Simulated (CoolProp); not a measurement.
A single-stage vapour-compression cycle with the fluid: evaporating at 285.15 K (dew point), condensing at 339.15 K (bubble point), superheat 8 K, subcooling 2 K, compressor efficiency 0.9, no pressure losses. The same conditions are run with several fluids, on thermodynamics alone (safety and materials aside).

The numbers come from the reference Helmholtz-energy equation of state of each fluid (c-C4F8 (RC318): Platzer 1990; R114: Platzer 1990; trans-2-butene: Lemmon 2005; fluoroethane (R161): Wu 2012; propane: Lemmon 2009; CF3OCH3 (HFE-143m): Akasaka 2012) in CoolProp. The equations of Platzer and Polt are older, rougher fits.

```
fluid                cooling COP  pressure ratio  discharge temperature (K)  refrigerating effect (kJ/kg)  volumetric capacity (kJ/m³)
-------------------  -----------  --------------  -------------------------  ----------------------------  ---------------------------
c-C4F8 (RC318)              2.97            4.82                      339.1                          56.3                          997
R114                        3.55            4.87                      339.1                          85.6                          868
trans-2-butene              3.81            4.74                      348.7                           282                         1040
fluoroethane (R161)         3.48            3.87                      367.8                           247                         3510
propane                     3.25            3.55                      353.8                           222                         3090
CF3OCH3 (HFE-143m)          3.35            4.25                      349.6                           117                         2070
```

The compression ends wet for: c-C4F8 (RC318); R114.
